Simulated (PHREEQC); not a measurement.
Dissolve 0.0024 mol SrCl2 and 0.0024 mol Na2SO4 per kg of water at 25 °C. Closed to the air; pH follows from the charge balance.

The numbers come from PHREEQC with the ion-association model, phreeqc.dat.

```json
[
 {"quantity": "pH", "before": "7.02", "after": "5.07"},
 {"quantity": "ionic strength (mol/kgw)", "before": "0.0130", "after": "0.0130"},
 {"quantity": "Sr+2 (mol/kgw)", "before": "0.00207", "after": "0.00207"}
]
```

**Question.** Which change was made?
A. 0.00019 mol/kgw CO2 added
B. SrCl2 replaced by Sr(OH)2 at the same molality
C. Na2SO4 left out
D. temperature from 25 to 45 °C

**Answer.** A, 0.00019 mol/kgw CO2 added

This is a speciation only: nothing precipitates in the calculation. Some of these states are supersaturated (in Celestite, for instance).
